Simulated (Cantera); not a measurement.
Cantera run, input and output.

```python
import numpy as np
import cantera as ct

gas = ct.Solution("gri30.yaml")


def delay(T, t_max=10):
    gas.TPX = T, 43000, {'C2H4': 1, 'O2': 7.14, 'N2': 26.9}
    reactor = ct.IdealGasReactor(gas, clone=False)
    net = ct.ReactorNet([reactor])
    net.rtol, net.atol = 1e-8, 1e-16
    while net.time < t_max:
        t_old, T_old = net.time, reactor.T
        net.step()
        if reactor.T > T + 400:  # ignition: a rise of 400 K
            return t_old + (T + 400 - T_old) / (reactor.T - T_old) * (net.time - t_old)
    return np.nan


taus = []
for T in [1225, 1275, 1325, 1375, 1425, 1475, 1525, 1575, 1625]:
    taus.append(delay(T))
    print(f"T0 = {T:6g} K   tau = {taus[-1]:.4e} s")
```

Output:

```
T0 =   1225 K   tau = 4.0909e-04 s
T0 =   1275 K   tau = 2.8458e-04 s
T0 =   1325 K   tau = 2.1076e-04 s
T0 =   1375 K   tau = 1.6261e-04 s
T0 =   1425 K   tau = 1.2917e-04 s
T0 =   1475 K   tau = 1.0490e-04 s
T0 =   1525 K   tau = 8.6692e-05 s
T0 =   1575 K   tau = 7.2669e-05 s
T0 =   1625 K   tau = 6.1638e-05 s
```

Computed with Cantera and GRI-Mech 3.0 (53 species, 325 reactions). GRI-Mech 3.0 was tuned for natural gas; its chemistry of ethylene as a main component is partial and can be far from experiment. Where the delays flatten at high temperature, the 400 K rule measures the pace of heat release, not the induction time.
